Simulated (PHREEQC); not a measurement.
Predominance of Ag at 10 °C: total Ag 2e-05 mol/kgw, S(6) 0.0033, in an inert sodium salt; pH is set by adding NaOH or an inert acid, and the ionic strength runs from 0.020 to 0.14 mol/kgw over the map. No CO2 enters from the air. The second axis is pe, inside the stability field of water, with full redox equilibrium. The run lets Ag2O, Ag2SO4, Acanthite, AgMetal precipitate or redissolve, and no other solid.  Each point names the form that holds most of the Ag.

Model: ion-association model, wateq4f.dat, run in PHREEQC.

Task: At pe = -1, how does the predominant form change with pH (grid from 2 to 13, step 1)?

Result: Acanthite (solid) at pH 2 to 6; AgMetal (solid) at pH 7 to 13.

Task: At pe = 3.5, how does the predominant form change with pH (grid from 1 to 13, step 1)?

Result: Acanthite (solid) at pH 1 to 2; AgMetal (solid) at pH 3 to 13.

Phases and species missing from the database can't appear, and slow reactions may keep a real system off this map. Constants without temperature data keep their 25 °C values here.
